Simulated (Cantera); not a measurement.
What does this Cantera script print?

```python
import numpy as np
import cantera as ct

gas = ct.Solution("gri30.yaml")
gas.TPX = 2150, 330000, {'CH4': 1, 'CO2': 0.95}
reactor = ct.IdealGasConstPressureReactor(gas, energy="off", clone=False)
net = ct.ReactorNet([reactor])
net.rtol, net.atol = 1e-08, 1e-18
show = ['CH4', 'CO2', 'H2O2', 'HCO', 'HO2', 'CH2O']
times = np.geomspace(0.0001, 7, 14)

steps = ct.SolutionArray(gas, extra=["t"])
rows = []
print(f"{'t/s':>10s}{'T/K':>9s}{'P/Pa':>11s}" + "".join(f"{s:>11s}" for s in show))
for t in times:
    while net.time < t:
        t_next = net.step()
        steps.append(gas.state, t=t_next)
    rows.append([np.interp(t, steps.t, y) for y in (steps.T, steps.P, *steps(*show).X.T)])
    print(f"{t:10.3e}{rows[-1][0]:9.1f}{rows[-1][1]:11.4g}" + "".join(f"{x:11.3e}" for x in rows[-1][2:]))
rate = np.gradient(steps.T, steps.t)
print("integrator steps:", len(steps.t))
if steps.T.max() > steps.T[0] + 200:
    print(f"time of steepest temperature rise: {steps.t[rate.argmax()]:.4e} s")
gas.TPX = 2150, 330000, {'CH4': 1, 'CO2': 0.95}
gas.equilibrate("TP")
print(f"equilibrium (TP): T = {gas.T:.1f} K  " + "  ".join(f"{s} {gas[s].X[0]:.3e}" for s in show))
```

Result:

```
       t/s      T/K       P/Pa        CH4        CO2       H2O2        HCO        HO2       CH2O
 1.000e-04   2150.0    3.3e+05  4.111e-02  1.561e-01  2.232e-10  1.011e-06  1.806e-10  4.104e-05
 2.359e-04   2150.0    3.3e+05  1.754e-02  6.819e-02  3.989e-10  7.301e-07  1.902e-10  2.179e-05
 5.564e-04   2150.0    3.3e+05  1.294e-02  3.953e-02  2.653e-10  6.376e-07  1.094e-10  1.124e-05
 1.313e-03   2150.0    3.3e+05  1.040e-02  2.628e-02  1.090e-10  5.982e-07  4.240e-11  4.836e-06
 3.096e-03   2150.0    3.3e+05  7.301e-03  1.537e-02  3.485e-11  6.068e-07  1.316e-11  1.791e-06
 7.303e-03   2150.0    3.3e+05  4.464e-03  7.818e-03  8.646e-12  6.362e-07  3.242e-12  6.992e-07
 1.723e-02   2150.0    3.3e+05  2.458e-03  3.393e-03  1.592e-12  6.636e-07  5.987e-13  3.981e-07
 4.063e-02   2150.0    3.3e+05  1.308e-03  1.162e-03  1.847e-13  6.806e-07  6.973e-14  3.356e-07
 9.585e-02   2150.0    3.3e+05  7.700e-04  2.397e-04  7.828e-15  6.883e-07  2.964e-15  3.273e-07
 2.261e-01   2150.0    3.3e+05  6.200e-04  1.567e-05  3.348e-17  6.902e-07  1.273e-17  3.269e-07
 5.333e-01   2150.0    3.3e+05  6.117e-04  4.062e-06  2.253e-18  6.903e-07  8.670e-19  3.269e-07
 1.258e+00   2150.0    3.3e+05  6.117e-04  4.050e-06  2.239e-18  6.903e-07  8.617e-19  3.269e-07
 2.968e+00   2150.0    3.3e+05  6.117e-04  4.050e-06  2.239e-18  6.903e-07  8.617e-19  3.269e-07
 7.000e+00   2150.0    3.3e+05  6.117e-04  4.050e-06  2.239e-18  6.903e-07  8.617e-19  3.269e-07
integrator steps: 2023
equilibrium (TP): T = 2150.0 K  CH4 6.118e-04  CO2 4.097e-06  H2O2 2.292e-18  HCO 6.903e-07  HO2 8.820e-19  CH2O 3.269e-07
```

Cantera simulation using GRI-Mech 3.0 (53 species, 325 reactions); the numbers are that mechanism's predictions, not measurements.
